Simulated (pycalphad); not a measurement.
All values are pycalphad results on the COST 507 light-alloy database (1999) (1 atm), not direct measurements. The data set is of 1999 and partly superseded. Phase fractions are per mole of atoms. Kinetics are ignored, which matters at the lower temperatures.

Question: Give the equilibrium state of Si-67.5Ti (at.%) at 2150 K.

Answer: SI3TI5, fraction 0.609, with 62.8 Ti at.%; liquid, fraction 0.391, with 74.8 Ti at.%.

Question: Give the equilibrium state of Si-67.5Ti (at.%) at 875 K.

Answer: 
```
T = 875.00 K, P = 101325 Pa, N = 1 mol of atoms
G = -96226 J/mol, H = -48063 J/mol, S = 55.04 J/(mol K)  (SER reference)
chemical potentials (J/mol): Si -214164, Ti -39441
phase             fraction      x(Si)      x(Ti)
SI3TI5              0.6083     0.3733     0.6267
SITI3               0.3917     0.2500     0.7500
```

Database names, with the compositions (at.%) that they take in these runs: SI3TI5: Ti 63 Si 36; SITI3: Ti 75 Si 25.
